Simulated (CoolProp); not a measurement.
A single-stage vapour-compression cycle with the fluid: evaporating at 316.15 K (dew point), condensing at 375.15 K (bubble point), superheat 0 K, subcooling 5 K, compressor efficiency 0.65, no pressure losses. The same conditions are run with several fluids, on thermodynamics alone (safety and materials aside).

The numbers come from the reference Helmholtz-energy equation of state of each fluid (n-perfluorobutane: Gao 2022; R236EA: Rui 2013; the fluoroketone C6F12O (FK-5-1-12): McLinden 2015; R124: de Vries 1995; R11: Jacobsen 1992; diethyl ether: Thol 2014) in CoolProp.

```csv
fluid,cooling COP,pressure ratio,discharge temperature (K),refrigerating effect (kJ/kg),volumetric capacity (kJ/m³)
n-perfluorobutane,0.813,4.03,375.1,12.3,599
R236EA,2.18,4.44,375.1,71.5,(withheld)
the fluoroketone C6F12O (FK-5-1-12),1.62,(withheld),375.2,27.7,(withheld)
R124,(withheld),3.84,381.9,65.5,2590
R11,(withheld),4.49,396.8,123,(withheld)
diethyl ether,2.61,5.04,375.1,215,871
```

Some entries are withheld; supply them.


- R236EA, volumetric capacity (kJ/m³): 1720
- the fluoroketone C6F12O (FK-5-1-12), pressure ratio: 5.75
- the fluoroketone C6F12O (FK-5-1-12), volumetric capacity (kJ/m³): 288
- R124, cooling COP: 2.08
- R11, cooling COP: 2.84
- R11, volumetric capacity (kJ/m³): 1310

The compression ends wet for: n-perfluorobutane; R236EA; the fluoroketone C6F12O (FK-5-1-12); diethyl ether.
